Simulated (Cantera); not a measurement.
Source: NASA polynomial tables (part measured, part estimated), evaluated in Cantera. Values are per mole of reaction as written; species without (g) are pure solids or liquids, kept so even where they would boil at 1 bar.

2 CsOH = H₂O₂(g) + 2 Cs

```csv
T (K),ΔH° (kJ),ΔS° (J/K),ΔG° (kJ),log10 K,condensed phases
550,675.9,165.3,584.9,-55.55,"CsOH(s), Cs(l)"
600,(withheld),(withheld),(withheld),(withheld),"CsOH(l), Cs(l)"
650,661.6,141.2,569.8,-45.79,"CsOH(l), Cs(l)"
700,659.2,137.6,562.9,-42.00,"CsOH(l), Cs(l)"
750,(withheld),(withheld),(withheld),(withheld),"CsOH(l), Cs(l)"
800,654.5,131.3,549.4,-35.87,"CsOH(l), Cs(l)"
850,652.2,128.5,542.9,-33.36,"CsOH(l), Cs(l)"
900,649.9,126.0,536.6,-31.14,"CsOH(l), Cs(l)"
950,647.8,123.6,530.3,-29.16,"CsOH(l), Cs(l)"
1000,(withheld),(withheld),(withheld),(withheld),"CsOH(l), Cs(l)"
```

Fill in the missing entries.


- 600, ΔH° (kJ): 664.1
- 600, ΔS° (J/K): 145.2
- 600, ΔG° (kJ): 577.0
- 600, log10 K: -50.23
- 750, ΔH° (kJ): 656.8
- 750, ΔS° (J/K): 134.3
- 750, ΔG° (kJ): 556.1
- 750, log10 K: -38.73
- 1000, ΔH° (kJ): 645.7
- 1000, ΔS° (J/K): 121.5
- 1000, ΔG° (kJ): 524.2
- 1000, log10 K: -27.38
